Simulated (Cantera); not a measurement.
A Cantera script and what it prints.

```python
import numpy as np
import cantera as ct

gas_names = """
    CL2 N HCL NH3
""".split()
cond_names = """
    NH4CL(a) NH4CL(b)
""".split()


def load(file, names, dense=False):
    # The tables refer to 1 bar. Condensed volumes are neglected.
    table = {s.name: s for s in ct.Species.list_from_file(file)}
    out = []
    for n in names:
        d = dict(table[n].input_data)
        d["thermo"] = dict(d["thermo"], **{"reference-pressure": 1e5})
        if dense:
            d["equation-of-state"] = {"model": "constant-volume", "density": "1e6 g/cm^3"}
        out.append(ct.Species.from_dict(d))
    return out


species = {s.name: s for s in load("nasa_gas.yaml", gas_names) + load("nasa_condensed.yaml", cond_names)}
# Each term lists the table entries of one substance; the one whose range holds T is used.
reactions = {
    '3 Cl2(g) + 2 NH4Cl = 2 N(g) + 8 HCl(g)':
        [(-3, ['CL2']), (-2, ['NH4CL(a)', 'NH4CL(b)']), (2, ['N']), (8, ['HCL'])],
    '3 Cl2(g) + 8 NH3(g) = 2 N(g) + 6 NH4Cl':
        [(-3, ['CL2']), (-8, ['NH3']), (2, ['N']), (6, ['NH4CL(a)', 'NH4CL(b)'])],
}


def pick(names, T):
    return next(species[n] for n in names if species[n].thermo.min_temp <= T <= species[n].thermo.max_temp)


results = []
for label, terms in reactions.items():
    print(label)
    print("     T/K   dH/kJ  dS/(J/K)   dG/kJ   log10 K")
    for T in [300, 475, 500, 525, 550, 575, 600, 625, 650, 675, 700]:
        used = [(nu, pick(names, T)) for nu, names in terms]
        dH = sum(nu * s.thermo.h(T) for nu, s in used) / 1e6
        dS = sum(nu * s.thermo.s(T) for nu, s in used) / 1e3
        dG = dH - T * dS / 1e3
        logK = -dG * 1e6 / (ct.gas_constant * T * np.log(10))
        results.append((label, T, dH, dS, dG, logK, [s.name for _, s in used]))
        print(f"{T:8g} {dH:8.1f} {dS:8.1f} {dG:8.1f} {logK:8.2f}")
```

Output:

```
3 Cl2(g) + 2 NH4Cl = 2 N(g) + 8 HCl(g)
     T/K   dH/kJ  dS/(J/K)   dG/kJ   log10 K
     300    836.0    942.6    553.2   -96.32
     475    823.4    913.5    389.4   -42.82
     500    823.1    913.0    366.6   -38.30
     525    822.7    912.2    343.8   -34.20
     550    822.2    911.2    321.0   -30.48
     575    821.5    910.0    298.2   -27.09
     600    820.7    908.7    275.5   -23.98
     625    819.7    907.2    252.8   -21.13
     650    818.7    905.5    230.1   -18.49
     675    817.5    903.7    207.5   -16.06
     700    816.2    901.8    184.9   -13.80
3 Cl2(g) + 8 NH3(g) = 2 N(g) + 6 NH4Cl
     T/K   dH/kJ  dS/(J/K)   dG/kJ   log10 K
     300   -574.1  -1333.8   -174.0    30.29
     475   -511.9  -1181.7     49.4    -5.43
     500   -508.5  -1174.7     78.8    -8.24
     525   -504.9  -1167.6    108.1   -10.76
     550   -501.0  -1160.4    137.2   -13.03
     575   -496.9  -1153.0    166.1   -15.09
     600   -492.5  -1145.6    194.9   -16.97
     625   -487.9  -1138.1    223.4   -18.67
     650   -483.0  -1130.4    251.8   -20.23
     675   -477.8  -1122.7    279.9   -21.66
     700   -472.5  -1114.8    307.9   -22.98
```

Cantera with NASA thermochemical tables; ideal gases at 1 bar, condensed phases pure. Condensed species are held in their standard states even where they would react or evaporate.
